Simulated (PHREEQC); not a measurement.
Part of a PHREEQC output (ion-association model, phreeqc.dat) (species under 1e-09 mol/kgw left out):

```
Initial solution 1.

-----------------------------Solution composition------------------------------

	Elements           Molality       Moles

	Ba                2.100e-02   2.100e-02
	Cl                4.200e-02   4.200e-02
	Na                1.120e-04   1.120e-04
	S(6)              5.600e-05   5.600e-05
	Si                6.400e-06   6.400e-06

----------------------------Description of solution----------------------------

                                       pH  =   6.960      Charge balance
                                       pe  =   4.000
    Specific Conductance (µS/cm,  25°C)  = 4727
                        Density (g/cm³)  =   1.00090
                               Volume (L)  =   1.00348
                        Activity of water  =   0.999
                 Ionic strength (mol/kgw)  =   6.302e-02
                       Mass of water (kg)  =   1.000e+00
                 Total alkalinity (eq/kg)  =  -7.670e-20
                       Temperature (°C)  =  25.00
                  Electrical balance (eq)  =  -2.684e-17
 Percent error, 100*(Cat-|An|)/(Cat+|An|)  =  -0.00
                               Iterations  =   5
                                  Total H  = 1.110125e+02
                                  Total O  = 5.550647e+01

----------------------------Distribution of species----------------------------

                                               Log       Log       Log    mole V
   Species          Molality    Activity  Molality  Activity     Gamma  cm³/mol

   H+              1.300e-07   1.097e-07    -6.886    -6.960    -0.073      0.00
   OH-             1.158e-07   9.215e-08    -6.936    -7.036    -0.099     -3.83
   H2O             5.551e+01   9.989e-01     1.744    -0.000     0.000     18.07
Ba            2.100e-02
   Ba+2            2.096e-02   8.831e-03    -1.679    -2.054    -0.375    -12.14
   BaSO4           3.656e-05   3.710e-05    -4.437    -4.431     0.006     (0)
   BaOH+           3.356e-09   2.724e-09    -8.474    -8.565    -0.091     (0)
Cl            4.200e-02
   Cl-             4.200e-02   3.356e-02    -1.377    -1.474    -0.097     18.28
Na            1.120e-04
   Na+             1.120e-04   9.090e-05    -3.951    -4.041    -0.091     -1.18
   NaSO4-          4.683e-09   3.819e-09    -8.329    -8.418    -0.089     15.70
S(6)          5.600e-05
   BaSO4           3.656e-05   3.710e-05    -4.437    -4.431     0.006     (0)
   SO4-2           1.943e-05   8.382e-06    -4.711    -5.077    -0.365     15.34
   NaSO4-          4.683e-09   3.819e-09    -8.329    -8.418    -0.089     15.70
Si            6.400e-06
   H4SiO4          6.389e-06   6.483e-06    -5.195    -5.188     0.006     52.08
   H3SiO4-         1.087e-08   8.711e-09    -7.964    -8.060    -0.096     28.18

------------------------------Saturation indices-------------------------------

  Phase               SI** log IAP   log K(298 K,   1 atm)

  Barite            2.71     -7.13   -9.84  BaSO4
  Chalcedony       -1.64     -5.19   -3.55  SiO2
  H2(g)           -21.97    -25.07   -3.10  H2
  H2O(g)           -1.50     -0.00    1.50  H2O
  Halite           -7.09     -5.52    1.57  NaCl
  O2(g)           -39.35    -42.24   -2.89  O2
  Quartz           -1.21     -5.19   -3.98  SiO2
  SiO2(a)          -2.48     -5.19   -2.71  SiO2

**For a gas, SI = log10(fugacity). Fugacity = pressure * phi / 1 atm.
  For ideal gases, phi = 1.
```

Question: What share of the S does its main species hold, and what mean charge does dissolved S carry?

Answer: BaSO4 holds 65 % of the S; over all its species the charge per S is -0.69.

No solid was allowed to form. The solution is supersaturated, for example in Barite, so a real one may precipitate; this is no full list. Species that the database lacks are ignored. Rows of some solids may be left out of the saturation table. The pe isn't typed and stays at its default of 4, so the indices of metals, sulfur and redox gases mean little.
